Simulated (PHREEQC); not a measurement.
PHREEQC input (ion-association model, wateq4f.dat):

```
SOLUTION_MASTER_SPECIES
  An  An-  0  An  62.0  # stands for a non-complexing anion
SOLUTION_SPECIES
  An- = An-
    -log_k 0
    -gamma 3.0 0
PHASES
  Fix_H+
    H+ = H+
    -log_k 0
SOLUTION 1
  temp 25
  units mmol/kgw
  pH 7 charge
  Cl 0.0404
  Ba 0.016
  Pb 0.0042
  F 0.00021
  Na 100
  An 100
END
SELECTED_OUTPUT 1
  -reset false
  -pH true
  -pe true
  -ionic_strength true
  -water true
  -totals Ba Cl F Na Pb
  -molalities Hfo_wOH Hfo_wOH2+ Hfo_wO- Hfo_sOH Hfo_sOH2+ Hfo_sO- Hfo_sOHBa+2 Hfo_wOBa+ Hfo_wF Hfo_wOHF-
    Hfo_sOPb+ Hfo_wOPb+
  -saturation_indices BaF2 PbF2 Matlockite Litharge Cotunnite Laurionite Halite
USER_PUNCH 1
  -headings sigma psi
  10 PUNCH EDL("sigma", "Hfo"), EDL("psi", "Hfo")
PRINT
  -reset false
USE solution 1
SURFACE 1
  Hfo_wOH 5.61798e-05 600 0.025
  Hfo_sOH 1.40449e-06
EQUILIBRIUM_PHASES 1
  Fix_H+ -3 HAn 10
    -force_equality true
  O2(g) -0.68 10
END
# ... the last block is repeated for the other 12 points of pH, with NaOH or the acid as the point needs
```

Selected output (columns that matter, 12 of 13 rows; pH added in front):

```
pH	mu	Ba	F	Na	Pb	m_Hfo_wOH	si_BaF2	si_PbF2	si_Matlockite	si_Litharge	si_Cotunnite	si_Halite	sigma	psi
3	0.1013	1.6e-05	1.7543e-07	0.1	4.1951e-06	1.074e-06	-13.876	-12.781	-8.0958	-12.53	-10.06	-7.1998	0.36312	0.15263
3.5	0.10047	1.6e-05	1.6261e-07	0.1	4.1545e-06	3.0642e-06	-13.559	-12.47	-7.9411	-11.533	-10.062	-7.1992	0.34986	0.15094
4	0.10021	1.6e-05	1.6034e-07	0.1	3.8862e-06	7.484e-06	-13.405	-12.344	-7.8927	-10.561	-10.091	-7.199	0.32063	0.14655
4.5	0.10012	1.6e-05	1.6702e-07	0.1	3.2522e-06	1.4674e-05	-13.31	-12.326	-7.9222	-9.6388	-10.168	-7.1989	0.27334	0.13844
5	0.10008	1.6e-05	1.7839e-07	0.1	2.8529e-06	2.3102e-05	-13.232	-12.306	-7.9408	-8.6959	-10.225	-7.1989	0.21644	0.12659
5.5	0.10007	1.6e-05	1.8996e-07	0.1	2.5722e-06	3.0679e-05	-13.171	-12.291	-7.9561	-7.7417	-10.271	-7.1989	0.16142	0.11182
6.5	0.10006	1.6e-05	2.0425e-07	0.1	5.2294e-07	3.9158e-05	-13.106	-12.929	-8.6264	-6.4448	-10.974	-7.1989	0.080006	0.077652
7	0.10005	1.6e-05	2.0735e-07	0.1	9.2864e-08	4.0599e-05	-13.092	-13.692	-9.3964	-6.2215	-11.751	-7.1989	0.051084	0.057769
7.5	0.10006	1.6e-05	2.0889e-07	0.1	1.5056e-08	4.0988e-05	-13.086	-14.549	-10.257	-6.0855	-12.615	-7.1989	0.027955	0.035751
8	0.10006	1.5998e-05	2.0956e-07	0.10001	2.9124e-09	4.0737e-05	-13.083	-15.438	-11.148	-5.9772	-13.507	-7.1988	0.0089692	0.012301
8.5	0.10006	1.5989e-05	2.0983e-07	0.10001	7.9348e-10	4.0044e-05	-13.082	-16.335	-12.044	-5.8748	-14.404	-7.1988	-0.0085269	-0.011704
9	0.10007	1.592e-05	2.0994e-07	0.10003	3.2397e-10	3.8768e-05	-13.084	-17.215	-12.925	-5.7555	-15.285	-7.1988	-0.027494	-0.035237
```

The oxide is taken as insoluble; below pH 4 it would dissolve.
